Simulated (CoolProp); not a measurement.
The fluid at 298.15 K and 0.0269 MPa is throttled through a valve to 0.00751 MPa with no heat exchange. The same conditions are run with several fluids, on thermodynamics alone (safety and materials aside).

Values from CoolProp's reference Helmholtz-energy equation of state of each fluid (the fluoroketone C6F12O (FK-5-1-12): McLinden 2015; trans-2-butene: Lemmon 2005; R236FA: Pan 2012; diethyl ether: Thol 2014; R507A: Lemmon 2003). Blends and air are pseudo-pure fits.

```tsv
fluid	temperature change (K)	final density (kg/m³)
the fluoroketone C6F12O (FK-5-1-12)	-0.6	0.965
trans-2-butene	-0.6	0.171
R236FA	-0.4	0.462
diethyl ether	-0.8	0.226
R507A	-0.3	0.300
```
